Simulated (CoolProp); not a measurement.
The fluid at 320.81 K and 1.18 MPa (stagnation) flows isentropically through a choked orifice. The same conditions are run with several fluids, on thermodynamics alone (safety and materials aside).

Values from CoolProp's reference Helmholtz-energy equation of state of each fluid (CH2F2 (R32): Tillner-Roth 1997; nitrogen: Span 2000; hydrogen chloride: Thol 2018; R1123: Akasaka 2020; sulfur hexafluoride: Guder 2009).

Question: Rank CH2F2 (R32), nitrogen, hydrogen chloride, R1123, sulfur hexafluoride by throat to inlet pressure ratio, highest first.

Answer: sulfur hexafluoride (0.598), R1123 (0.586), CH2F2 (R32) (0.561), hydrogen chloride (0.531), nitrogen (0.527)

```
fluid                mass flux (kg/(m² s))  throat temperature (K)
-------------------  ---------------------  ----------------------
CH2F2 (R32)                           3610                   285.3
nitrogen                              2630                   266.9
hydrogen chloride                     3070                   268.0
R1123                                 4330                   298.6
sulfur hexafluoride                   5670                   305.1
```
